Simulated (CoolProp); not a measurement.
The fluid at 298.15 K and 0.024 MPa is compressed adiabatically to 0.0675 MPa with isentropic efficiency 0.6. The same conditions are run with several fluids, on thermodynamics alone (safety and materials aside).

Computed with CoolProp (reference Helmholtz-energy equation of state of each fluid (acetone: Lemmon 2006; R152A: Outcalt 1996; R1336mzz(E): Akasaka 2023; R236EA: Rui 2013; fluoroethane (R161): Wu 2012)).

Rank acetone, R152A, R1336mzz(E), R236EA, fluoroethane (R161) by work (kJ/kg), highest first.

fluoroethane (R161) (95.0), acetone (76.0), R152A (68.4), R236EA (28.7), R1336mzz(E) (26.5)

| fluid | final temperature (K) | final density (kg/m³) |
|---|---|---|
| acetone | 354.5 | 1.36 |
| R152A | 361.1 | 1.50 |
| R1336mzz(E) | 330.7 | 4.10 |
| R236EA | 331.6 | 3.78 |
| fluoroethane (R161) | 369.1 | 1.06 |
